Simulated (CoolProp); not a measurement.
A simple Rankine cycle with R1234ze(E): condensing at 316.15 K, boiler at 3.07 MPa, turbine inlet 375.9 K, turbine efficiency 0.8, pump efficiency 0.7, no recuperator. Each further row changes one setting.

The numbers come from the reference Helmholtz-energy equation of state, Thol 2016 in CoolProp.

```json
[
 {"case": "as stated", "thermal efficiency (%)": "…", "net work (kJ/kg)": "…", "heat in (kJ/kg)": "169", "turbine exit temperature (K)": "318.2", "volume ratio over the turbine": "4.94"},
 {"case": "turbine inlet 395.9 K", "thermal efficiency (%)": "9.3", "net work (kJ/kg)": "19.0", "heat in (kJ/kg)": "…", "turbine exit temperature (K)": "348.0", "volume ratio over the turbine": "4.24"},
 {"case": "condensing temperature 308.15 K", "thermal efficiency (%)": "9.9", "net work (kJ/kg)": "17.9", "heat in (kJ/kg)": "…", "turbine exit temperature (K)": "311.7", "volume ratio over the turbine": "6.23"},
 {"case": "boiler pressure 2.15 MPa", "thermal efficiency (%)": "7.3", "net work (kJ/kg)": "…", "heat in (kJ/kg)": "195", "turbine exit temperature (K)": "…", "volume ratio over the turbine": "2.81"},
 {"case": "turbine efficiency 0.7", "thermal efficiency (%)": "7.4", "net work (kJ/kg)": "…", "heat in (kJ/kg)": "169", "turbine exit temperature (K)": "320.3", "volume ratio over the turbine": "…"}
]
```

Q: Some entries are withheld; supply them.

A: 
- as stated, thermal efficiency (%): 8.8
- as stated, net work (kJ/kg): 14.8
- turbine inlet 395.9 K, heat in (kJ/kg): 205
- condensing temperature 308.15 K, heat in (kJ/kg): 181
- boiler pressure 2.15 MPa, net work (kJ/kg): 14.2
- boiler pressure 2.15 MPa, turbine exit temperature (K): 343.1
- turbine efficiency 0.7, net work (kJ/kg): 12.6
- turbine efficiency 0.7, volume ratio over the turbine: 5.00
